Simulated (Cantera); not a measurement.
What does this Cantera script print?

```python
import numpy as np
import cantera as ct

gas_names = """
    H2 Pb HCL PbCL2
""".split()
cond_names = """
    PbCL2(s) PbCL2(L) Pb(cr) Pb(L)
""".split()


# ... load() reads the species with a 1 bar reference pressure and builds the phases ...
species = {s.name: s for s in load("nasa_gas.yaml", gas_names) + load("nasa_condensed.yaml", cond_names)}
# Each term lists the table entries of one substance; the one whose range holds T is used.
reactions = {
    'PbCl2 + H2(g) = Pb(g) + 2 HCl(g)':
        [(-1, ['PbCL2(s)', 'PbCL2(L)']), (-1, ['H2']), (1, ['Pb']), (2, ['HCL'])],
    'PbCl2(g) + H2(g) = Pb + 2 HCl(g)':
        [(-1, ['PbCL2']), (-1, ['H2']), (1, ['Pb(cr)', 'Pb(L)']), (2, ['HCL'])],
}


def pick(names, T):
    return next(species[n] for n in names if species[n].thermo.min_temp <= T <= species[n].thermo.max_temp)


results = []
for label, terms in reactions.items():
    print(label)
    print("     T/K   dH/kJ  dS/(J/K)   dG/kJ   log10 K")
    for T in [300, 923, 948, 973, 998, 1023, 1048, 1073]:
        used = [(nu, pick(names, T)) for nu, names in terms]
        dH = sum(nu * s.thermo.h(T) for nu, s in used) / 1e6
        dS = sum(nu * s.thermo.s(T) for nu, s in used) / 1e3
        dG = dH - T * dS / 1e3
        logK = -dG * 1e6 / (ct.gas_constant * T * np.log(10))
        results.append((label, T, dH, dS, dG, logK, [s.name for _, s in used]))
        print(f"{T:8g} {dH:8.1f} {dS:8.1f} {dG:8.1f} {logK:8.2f}")
```

Result:

```
PbCl2 + H2(g) = Pb(g) + 2 HCl(g)
     T/K   dH/kJ  dS/(J/K)   dG/kJ   log10 K
     300    369.9    282.3    285.2   -49.66
     923    323.4    212.8    127.0    -7.19
     948    321.9    211.2    121.7    -6.70
     973    320.5    209.7    116.4    -6.25
     998    319.0    208.3    111.2    -5.82
    1023    317.6    206.8    106.0    -5.41
    1048    316.2    205.5    100.8    -5.03
    1073    314.7    204.1     95.7    -4.66
PbCl2(g) + H2(g) = Pb + 2 HCl(g)
     T/K   dH/kJ  dS/(J/K)   dG/kJ   log10 K
     300    -10.6     -9.3     -7.8     1.35
     923     -4.3      0.8     -5.1     0.29
     948     -4.2      0.9     -5.1     0.28
     973     -4.1      1.0     -5.1     0.28
     998     -4.0      1.2     -5.2     0.27
    1023     -3.9      1.3     -5.2     0.27
    1048     -3.8      1.4     -5.2     0.26
    1073     -3.7      1.5     -5.3     0.26
```

Cantera with NASA thermochemical tables; ideal gases at 1 bar, condensed phases pure. Condensed species are held in their standard states even where they would react or evaporate.
